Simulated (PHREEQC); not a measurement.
Predominance of As at 25 °C: total As 0.002 mol/kgw, Cl 0.076, in an inert sodium salt; pH is set by adding NaOH or an inert acid, and the ionic strength runs from 0.33 to 0.50 mol/kgw over the map. No CO2 enters from the air. The second axis is pe, inside the stability field of water, with full redox equilibrium. The run lets Arsenolite, As_native precipitate or redissolve, and no other solid.  Each point names the form that holds most of the As.

Equilibrium calculation in PHREEQC: ion-association model, wateq4f.dat.

Problem. At pe = 6.5, how does the predominant form change with pH (grid from 1 to 13, step 1)?

Solution. H3AsO3 (aq) at pH 1 to 2; H2AsO4- at pH 3 to 6; HAsO4-2 at pH 7 to 10; AsO4-3 at pH 11 to 13.

Problem. At pe = -5.5, how does the predominant form change with pH (grid from 6 to 13, step 1)?

Solution. As_native (solid) at pH 6 to 8; H2AsO3- at pH 9 to 10; AsO4-3 at pH 11 to 13.

Phases and species missing from the database can't appear, and slow reactions may keep a real system off this map.  Bromine and chlorine redox is not in the database.
